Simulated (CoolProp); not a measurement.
The fluid at 298.15 K and 9.99 MPa flows at 2 m/s in a round tube of 50 mm bore and 45 µm roughness, fully developed (64/Re and Nu = 3.66 if laminar; Colebrook and Gnielinski if turbulent). The same conditions are run with several fluids, on thermodynamics alone (safety and materials aside).

Model: reference Helmholtz-energy equation of state of each fluid (ammonia: Gao 2020; R236FA: Pan 2012; R1234ze(E): Thol 2016; propylene: Lemmon 2013; R134a: Tillner-Roth 1994), in CoolProp.

Task: Rank ammonia, R236FA, R1234ze(E), propylene, R134a by Reynolds number, highest first.

Result: R134a (553000), R1234ze(E) (538000), propylene (486000), ammonia (440000), R236FA (414000)

```
fluid       Darcy friction factor  pressure drop (Pa/m)  heat-transfer coefficient (W/(m² K))  mass flow (kg/h)
----------  ---------------------  --------------------  ------------------------------------  ----------------
ammonia                    0.0199                   486                                 12700              8640
R236FA                     0.0199                  1120                                  3680             19800
R1234ze(E)                 0.0197                   952                                  4200             17000
propylene                  0.0198                   420                                  4460              7500
R134a                      0.0197                   989                                  4580             17700
```

Transport values come from each fluid's own correlations; those of R236FA, R1234ze(E), propylene, R134a are estimates that may be off by 10 % or more.
